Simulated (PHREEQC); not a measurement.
PHREEQC input (ion-association model, wateq4f.dat):

```
SOLUTION 1
  temp 25
  units mol/kgw
  pH 7 charge
  N(-3) 0.0076
  Si 9.6e-05
END
```

Output (species under 1e-10 mol/kgw left out):

```
Initial solution 1.

-----------------------------Solution composition------------------------------

	Elements           Molality       Moles

	N(-3)             7.600e-03   7.600e-03
	Si                9.600e-05   9.600e-05

----------------------------Description of solution----------------------------

                                       pH  =  10.503      Charge balance
                                       pe  =   4.000
                        Activity of water  =   1.000
                 Ionic strength (mol/kgw)  =   4.060e-04
                       Mass of water (kg)  =   1.000e+00
                 Total alkalinity (eq/kg)  =   7.600e-03
                       Temperature (°C)  =  25.00
                  Electrical balance (eq)  =  -3.530e-13
 Percent error, 100*(Cat-|An|)/(Cat+|An|)  =  -0.00
                               Iterations  =   7
                                  Total H  = 1.110363e+02
                                  Total O  = 5.550693e+01

----------------------------Distribution of species----------------------------

                                               Log       Log       Log    mole V
   Species          Molality    Activity  Molality  Activity     Gamma  cm³/mol

   OH-             3.261e-04   3.187e-04    -3.487    -3.497    -0.010     (0)
   H2O             5.551e+01   9.999e-01     1.744    -0.000     0.000     18.07
N(-3)         7.600e-03
   NH3             7.194e-03   7.194e-03    -2.143    -2.143     0.000     (0)
   NH4+            4.058e-04   3.965e-04    -3.392    -3.402    -0.010     (0)
Si            9.600e-05
   H3SiO4-         7.931e-05   7.750e-05    -4.101    -4.111    -0.010     (0)
   H4SiO4          1.651e-05   1.651e-05    -4.782    -4.782     0.000     (0)
   H2SiO4-2        1.839e-07   1.678e-07    -6.735    -6.775    -0.040     (0)

------------------------------Saturation indices-------------------------------

  Phase               SI** log IAP   log K(298 K,   1 atm)

  Chalcedony       -1.23     -4.78   -3.55  SiO2
  Cristobalite     -1.20     -4.78   -3.59  SiO2
  H2(g)           -29.01    -32.16   -3.15  H2
  H2O(g)           -1.51     -0.00    1.51  H2O
  NH3(g)           -3.91     -2.14    1.77  NH3
  O2(g)           -25.18    -28.07   -2.89  O2
  Quartz           -0.80     -4.78   -3.98  SiO2
  Silicagel        -1.76     -4.78   -3.02  SiO2
  SiO2(a)          -2.07     -4.78   -2.71  SiO2

**For a gas, SI = log10(fugacity). Fugacity = pressure * phi / 1 atm.
  For ideal gases, phi = 1.
```

Precipitation was switched off in this run. Rows of some solids may be left out of the saturation table. The pe isn't typed and stays at its default of 4, so the indices of metals, sulfur and redox gases mean little.
